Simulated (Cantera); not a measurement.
A freely propagating, adiabatic, planar premixed flame of C2H4 : O2 : N2 = 1 : 3.37 : 12.7 (molar parts), equivalence ratio 0.89, unburnt at 400 K and 4.30 bar; multicomponent+Soret transport, grid criteria slope 0.08 and curve 0.16, no radiation.

Cantera simulation using GRI-Mech 3.0 (53 species, 325 reactions); the numbers are that mechanism's predictions, not measurements. GRI-Mech 3.0 was tuned for natural gas; its chemistry of ethylene as a main component is partial and can be far from experiment. Burning velocities carry a grid error of a few per cent, more on coarse grids.

x: mole fraction of selected species; z is measured from the peak of heat release.

| z (mm) | T (K) | u (m/s) | x C2H4 | x O2 | x OH | x CH2CO | x CH2 | x CO |
|---|---|---|---|---|---|---|---|---|
| -0.227 | 400 | 0.842 | 0.0586 | 0.197 | <1e-8 | 1.12e-8 | <1e-8 | 3.59e-6 |
| -0.152 | 401 | 0.845 | 0.0585 | 0.197 | <1e-8 | 2.28e-7 | <1e-8 | 4.22e-5 |
| -0.114 | 405 | 0.852 | 0.0585 | 0.197 | <1e-8 | 1.03e-6 | <1e-8 | 0.000152 |
| -0.0758 | 430 | 0.908 | 0.0581 | 0.195 | 5.81e-8 | 1.28e-5 | <1e-8 | 0.00108 |
| -0.0379 | (withheld) | 1.55 | (withheld) | (withheld) | (withheld) | (withheld) | (withheld) | (withheld) |
| -0.0190 | 1171 | 2.53 | 0.0297 | 0.133 | 0.000403 | 0.00181 | 4.51e-6 | 0.0370 |
| 0 | 1606 | 3.52 | 0.00790 | 0.0889 | 0.00186 | 0.00241 | 3.31e-5 | 0.0608 |
| 0.0190 | 1835 | 4.03 | 0.000650 | 0.0616 | 0.00454 | 0.000700 | 2.63e-5 | 0.0643 |
| 0.0379 | 1928 | 4.22 | 2.14e-5 | 0.0493 | 0.00661 | 7.93e-5 | 3.31e-6 | 0.0545 |
| 0.0758 | 2031 | 4.41 | 2.30e-8 | 0.0399 | 0.00797 | 6.56e-7 | 2.28e-8 | 0.0386 |
| 0.152 | 2146 | 4.61 | <1e-8 | 0.0336 | 0.00801 | <1e-8 | <1e-8 | 0.0262 |
| 0.303 | 2247 | 4.80 | <1e-8 | (withheld) | (withheld) | <1e-8 | <1e-8 | (withheld) |
| 0.606 | 2320 | 4.93 | <1e-8 | 0.0261 | 0.00564 | <1e-8 | <1e-8 | 0.0124 |

Task: Some entries are withheld; supply them.

Result: 
- -0.0379, T (K): 728
- -0.0379, x C2H4: 0.0495
- -0.0379, x O2: 0.172
- -0.0379, x OH: 2.49e-5
- -0.0379, x CH2CO: 0.000436
- -0.0379, x CH2: 2.15e-8
- -0.0379, x CO: 0.0140
- 0.303, x O2: 0.0293
- 0.303, x OH: 0.00697
- 0.303, x CO: 0.0185
